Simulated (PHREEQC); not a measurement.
HCl is added in steps, without added water, to 1 kg of water holding 1.5 mmol/kgw HF, 1.5 mmol/kgw (CH3)4NF and 0.93 mmol/kgw H4SiO4, at 25 °C. O2 is buffered at 0.21 atm. No CO2 enters from the air. Nothing may precipitate in this run.

Base run: PHREEQC, ion-association model, wateq4f.dat. Each further column changes one thing. The table gives F- (mol/kgw).

| HCl added (mol) | base | H4SiO4 from 0.00093 to 0.00186 mol/kgw | temperature from 25 to 65 °C | (CH3)4NF left out | solids may form |
|---|---|---|---|---|---|
| 0 | 0.00156 | 0.00148 | 0.00173 | 0.000664 | 0.00156 |
| 0.00033 | 0.00130 | 0.00122 | 0.00148 | 0.000564 | 0.00130 |
| 0.00066 | 0.00109 | 0.00100 | 0.00127 | 0.000487 | 0.00109 |
| 0.00099 | 0.000919 | 0.000840 | 0.00108 | 0.000428 | 0.000919 |
| 0.00132 | 0.000790 | 0.000715 | 0.000915 | 0.000382 | 0.000790 |
| 0.00165 | 0.000689 | 0.000621 | 0.000781 | 0.000345 | 0.000689 |
| 0.00198 | 0.000610 | 0.000548 | 0.000672 | 0.000314 | 0.000610 |
| 0.00242 | 0.000530 | 0.000474 | 0.000558 | 0.000282 | 0.000530 |
| 0.00275 | 0.000482 | 0.000432 | 0.000492 | 0.000261 | 0.000482 |
| 0.00308 | 0.000443 | 0.000396 | 0.000437 | 0.000244 | 0.000443 |
| 0.00341 | 0.000410 | 0.000367 | 0.000393 | 0.000229 | 0.000410 |
| 0.00374 | 0.000382 | 0.000342 | 0.000356 | 0.000216 | 0.000382 |
| 0.00407 | 0.000358 | 0.000321 | 0.000325 | 0.000204 | 0.000358 |
| 0.0044 | 0.000337 | 0.000303 | 0.000299 | 0.000193 | 0.000337 |

(CH3)4N+ isn't in the database: it is added as a free cation with an ion size of 4 Å. SiF6-2 is the database's only silicon fluoride. Constants without temperature data keep their 25 °C values here. Solids allowed in the column 'solids may form': SiO2(a).
